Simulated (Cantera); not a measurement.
What does this Cantera script print?

```python
import numpy as np
import cantera as ct

gas_names = [...]  # 95 gases of nasa_gas.yaml made of C, F, H
cond_names = """
    C(gr) C6H6(L) C7H8(L) C8H18(L),n-octa
""".split()


# ... load() reads the species with a 1 bar reference pressure and builds the phases ...
atoms = {
    'CF4': {'C': 1, 'F': 4},
    'H2': {'H': 2},
}
top_T = {'C(gr)': 4500}  # K; cautious upper limits of use, not melting points


# ... equilibrate(T, P, feed) seeds the gas with the atoms and calls Mixture.equilibrate('TP', solver="vcs", rtol=1e-11, max_steps=5000) ...
results = []
feed = {'CF4': 1, 'H2': 0.98}  # mol
P = 1333.22  # Pa
for T in [625, 825, 1025, 1225, 1425, 1625, 1825, 2025, 2225, 2425, 2625, 2825, 3025, 3225]:
    mix = equilibrate(T, P, feed)
    results.append((T, P, feed, dict(zip(mix.species_names, mix.species_moles))))
    x = sorted(zip(gas.X, gas.species_names), reverse=True)
    print(f"T = {T:g} K  P = {P:g} Pa  gas = {mix.phase_moles(0):.4g} mol")
    print("   x: " + "  ".join(f"{s} {v:.3e}" for v, s in x if v > 1e-05))
    print("   condensed (mol): " + ("  ".join(f"{mix.phase(i).name} {mix.phase_moles(i):.4g}"
          for i in range(1, mix.n_phases) if mix.phase_moles(i) > 1e-12) or "none"))
```

Result:

```
T = 625 K  P = 1333.22 Pa  gas = 2.47 mol
   x: HF 7.935e-01  CF4 2.065e-01
   condensed (mol): C(gr) 0.49
T = 825 K  P = 1333.22 Pa  gas = 2.47 mol
   x: HF 7.935e-01  CF4 2.065e-01
   condensed (mol): C(gr) 0.49
T = 1025 K  P = 1333.22 Pa  gas = 2.47 mol
   x: HF 7.935e-01  CF4 2.065e-01
   condensed (mol): C(gr) 0.49
T = 1225 K  P = 1333.22 Pa  gas = 2.47 mol
   x: HF 7.935e-01  CF4 2.065e-01
   condensed (mol): C(gr) 0.49
T = 1425 K  P = 1333.22 Pa  gas = 2.47 mol
   x: HF 7.935e-01  CF4 2.064e-01  CF2 5.167e-05  CF3 1.085e-05
   condensed (mol): C(gr) 0.4899
T = 1625 K  P = 1333.22 Pa  gas = 2.472 mol
   x: HF 7.930e-01  CF4 2.057e-01  CF2 9.374e-04  F 2.387e-04  CF3 1.140e-04
   condensed (mol): C(gr) 0.4889
T = 1825 K  P = 1333.22 Pa  gas = 2.487 mol
   x: HF 7.881e-01  CF4 1.994e-01  CF2 8.772e-03  F 3.093e-03  CF3 6.959e-04
   condensed (mol): C(gr) 0.4806
T = 2025 K  P = 1333.22 Pa  gas = 2.579 mol
   x: HF 7.599e-01  CF4 1.658e-01  CF2 4.823e-02  F 2.325e-02  CF3 2.623e-03  CF 1.219e-04
   condensed (mol): C(gr) 0.4409
T = 2225 K  P = 1333.22 Pa  gas = 2.907 mol
   x: HF 6.742e-01  CF2 1.406e-01  F 1.037e-01  CF4 7.528e-02  CF3 4.804e-03  CF 1.300e-03  H 1.912e-05
   condensed (mol): C(gr) 0.3547
T = 2425 K  P = 1333.22 Pa  gas = 3.373 mol
   x: HF 5.811e-01  F 2.453e-01  CF2 1.566e-01  CF4 8.208e-03  CF 6.310e-03  CF3 2.468e-03  H 9.726e-05  C2F2 1.170e-05  C3 1.118e-05
   condensed (mol): C(gr) 0.4144
T = 2625 K  P = 1333.22 Pa  gas = 3.678 mol
   x: HF 5.323e-01  F 3.624e-01  CF2 8.645e-02  CF 1.705e-02  H 5.657e-04  CF3 5.053e-04  CF4 3.229e-04  C3 2.369e-04  C 6.409e-05  C2 2.236e-05  C2F2 1.438e-05
   condensed (mol): C(gr) 0.6131
T = 2825 K  P = 1333.22 Pa  gas = 3.888 mol
   x: HF 5.009e-01  F 4.226e-01  CF2 3.588e-02  CF 3.317e-02  C3 3.212e-03  H 3.132e-03  C 6.481e-04  C2 3.152e-04  CF3 7.479e-05  C5 3.348e-05  H2 1.641e-05  C2H 1.493e-05  C2F2 1.188e-05
   condensed (mol): C(gr) 0.6877
T = 3025 K  P = 1333.22 Pa  gas = 4.173 mol
   x: HF 4.543e-01  F 4.264e-01  CF 5.193e-02  C3 3.048e-02  H 1.502e-02  CF2 1.297e-02  C 4.813e-03  C2 3.111e-03  C5 6.013e-04  C2H 1.788e-04  C4 1.106e-04  H2 1.036e-04  C2HF 2.187e-05
   condensed (mol): C(gr) 0.2854
T = 3225 K  P = 1333.22 Pa  gas = 4.539 mol
   x: F 4.486e-01  HF 3.788e-01  H 5.174e-02  CF 4.712e-02  C3 4.436e-02  C 1.639e-02  C2 7.991e-03  CF2 3.401e-03  C5 5.321e-04  C2H 4.751e-04  H2 3.953e-04  C4 1.612e-04  C2HF 1.676e-05  C2H2,acetylene 1.567e-05  CH 1.198e-05
   condensed (mol): none
```

Equilibrium computed with Cantera from the NASA thermochemical tables; the gas is ideal and each condensed phase is pure. Condensed phases not in the tables: fluorocarbon polymer. Gases not in the tables: C2F6 and larger saturated fluorocarbons.
